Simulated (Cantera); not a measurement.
Feed: 1 mol AlN, 3.1 mol Cl2, 54 mol H2, 9.8 mol F2, equilibrated at 3.20 Pa.

Cantera equilibrium calculation (NASA polynomials, part measured and part estimated; ideal gas, pure solids and liquids). Candidate condensed phases: Al, AlCl3, AlF3, AlN, NH4Cl; 41 gas species. The tables' values for AlF2, AlClF are old estimates; treat these amounts as uncertain. The numbers say what is thermodynamically allowed, not how fast it happens.

x: gas mole fraction; nothing condenses.

| T (K) | x H2 | x HF | x H | x HCl | x Cl | x AlF | x AlF3 |
|---|---|---|---|---|---|---|---|
| 1500 | 0.630 | 0.254 | 0.00247 | 0.0907 | 0.000287 | 0.00234 | 0.0101 |
| 1550 | 0.624 | 0.258 | [?] | 0.0903 | [?] | [?] | [?] |
| 1600 | 0.617 | 0.263 | [?] | 0.0896 | [?] | [?] | [?] |
| 1650 | 0.609 | 0.266 | 0.0125 | 0.0888 | 0.00143 | 0.00940 | 0.00278 |
| 1700 | 0.601 | 0.267 | 0.0202 | 0.0875 | 0.00229 | 0.0110 | 0.00146 |
| 1750 | 0.590 | 0.267 | 0.0316 | 0.0856 | 0.00354 | 0.0119 | 0.000745 |
| 1800 | 0.576 | 0.266 | 0.0481 | 0.0830 | 0.00530 | 0.0124 | 0.000379 |
| 1850 | 0.558 | 0.263 | 0.0711 | 0.0795 | 0.00770 | 0.0127 | 0.000195 |
| 1900 | 0.533 | 0.258 | 0.102 | 0.0748 | 0.0108 | 0.0127 | 0.000103 |
| 1950 | 0.500 | 0.252 | 0.143 | 0.0688 | 0.0148 | 0.0125 | 5.59e-5 |

Problem. Some entries are withheld; supply them.

Solution. 
- 1550, x H: 0.00440
- 1550, x Cl: 0.000508
- 1550, x AlF: 0.00455
- 1550, x AlF3: 0.00755
- 1600, x H: 0.00755
- 1600, x Cl: 0.000867
- 1600, x AlF: 0.00714
- 1600, x AlF3: 0.00487
